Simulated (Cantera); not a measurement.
Mixture: 6.76 % CH₃OH, 20.3 % O₂, 73.0 % N₂, at 10.0 bar, adiabatic and at constant volume. Ignition delay is the time to a rise of 400 K.

Model: GRI-Mech 3.0 (53 species, 325 reactions), integrated in Cantera. GRI-Mech 3.0 was tuned for natural gas; its chemistry of methanol as a main component is partial and can be far from experiment.

Q: At T0 = 1698 K, what is the delay, and which 6 reactions control it most (d ln τ / d ln k, from doubling and halving each rate constant)?

A: The delay is 6.99 µs.
```json
[
 {"reaction": "2 OH (+M) <=> H2O2 (+M)", "d ln τ / d ln k": "-0.22", "faster rate": "shortens it"},
 {"reaction": "CH3 + OH (+M) <=> CH3OH (+M)", "d ln τ / d ln k": "-0.19", "faster rate": "shortens it"},
 {"reaction": "H + O2 <=> O + OH", "d ln τ / d ln k": "-0.19", "faster rate": "shortens it"},
 {"reaction": "CH2(S) + H2O (+M) <=> CH3OH (+M)", "d ln τ / d ln k": "-0.17", "faster rate": "shortens it"},
 {"reaction": "CH2O + HO2 <=> H2O2 + HCO", "d ln τ / d ln k": "-0.17", "faster rate": "shortens it"},
 {"reaction": "CH3OH + OH <=> CH3O + H2O", "d ln τ / d ln k": "-0.17", "faster rate": "shortens it"}
]
```
